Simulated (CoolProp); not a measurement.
The fluid at 297.77 K and 0.235 MPa is throttled through a valve to 0.149 MPa with no heat exchange. The same conditions are run with several fluids, on thermodynamics alone (safety and materials aside).

Model: reference Helmholtz-energy equation of state of each fluid (R1336mzz(Z): McLinden 2020; o-xylene: Zhou 2012; cyclohexane: Zhou 2014; diethyl ether: Thol 2014; hexamethyldisiloxane (MM): Thol 2016), in CoolProp.

| fluid | final density (kg/m³) |
|---|---|
| R1336mzz(Z) | 1370 |
| o-xylene | 876 |
| cyclohexane | 774 |
| diethyl ether | 708 |
| hexamethyldisiloxane (MM) | 760 |
